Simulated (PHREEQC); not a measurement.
Consider water at 25 °C with 0.077 mol/kgw RbCl and 0.093 mol/kgw NaAsO2. Closed to the air; pH follows from the charge balance.

Model: ion-association model, wateq4f.dat, run in PHREEQC.

```yaml
pH: 10.91
ionic_strength: 0.170 mol/kgw
activity_of_water: 0.994
total_alkalinity: 93.0 meq/kg
```

```tsv
species	molality	activity	log γ
Na+	0.0930	0.0700	-0.124
H2AsO3-	0.0918	0.0692	-0.123
Cl-	0.0770	0.0558	-0.140
Rb+	0.0770	0.0580	-0.123
H3AsO3	0.00116	0.00120	0.017
OH-	0.00112	0.000808	-0.143
HAsO3-2	3.48e-5	1.12e-5	-0.492
AsO3-3	2.32e-9	1.82e-10	-1.106
```

Precipitation was switched off in this run.
